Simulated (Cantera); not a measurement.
What does this Cantera script print?

```python
import numpy as np
import cantera as ct

gas_names = """
    CrO3 N O
""".split()
cond_names = """
    CrN(s)
""".split()


def load(file, names, dense=False):
    # The tables refer to 1 bar. Condensed volumes are neglected.
    table = {s.name: s for s in ct.Species.list_from_file(file)}
    out = []
    for n in names:
        d = dict(table[n].input_data)
        d["thermo"] = dict(d["thermo"], **{"reference-pressure": 1e5})
        if dense:
            d["equation-of-state"] = {"model": "constant-volume", "density": "1e6 g/cm^3"}
        out.append(ct.Species.from_dict(d))
    return out


species = {s.name: s for s in load("nasa_gas.yaml", gas_names) + load("nasa_condensed.yaml", cond_names)}
# Each term lists the table entries of one substance; the one whose range holds T is used.
reactions = {
    'CrO3(g) + N(g) = CrN + 3 O(g)':
        [(-1, ['CrO3']), (-1, ['N']), (1, ['CrN(s)']), (3, ['O'])],
}


def pick(names, T):
    return next(species[n] for n in names if species[n].thermo.min_temp <= T <= species[n].thermo.max_temp)


results = []
for label, terms in reactions.items():
    print(label)
    print("     T/K   dH/kJ  dS/(J/K)   dG/kJ   log10 K")
    for T in [1000, 1025, 1050, 1075, 1100, 1125, 1150]:
        used = [(nu, pick(names, T)) for nu, names in terms]
        dH = sum(nu * s.thermo.h(T) for nu, s in used) / 1e6
        dS = sum(nu * s.thermo.s(T) for nu, s in used) / 1e3
        dG = dH - T * dS / 1e3
        logK = -dG * 1e6 / (ct.gas_constant * T * np.log(10))
        results.append((label, T, dH, dS, dG, logK, [s.name for _, s in used]))
        print(f"{T:8g} {dH:8.1f} {dS:8.1f} {dG:8.1f} {logK:8.2f}")
```

Output:

```
CrO3(g) + N(g) = CrN + 3 O(g)
     T/K   dH/kJ  dS/(J/K)   dG/kJ   log10 K
    1000    465.7    129.8    335.9   -17.54
    1025    466.1    130.2    332.6   -16.95
    1050    466.5    130.6    329.4   -16.39
    1075    466.9    131.0    326.1   -15.85
    1100    467.3    131.3    322.8   -15.33
    1125    467.7    131.7    319.5   -14.84
    1150    468.1    132.0    316.2   -14.36
```

Source: NASA polynomial tables (part measured, part estimated), evaluated in Cantera. Condensed species are held in their standard states even where they would react or evaporate.
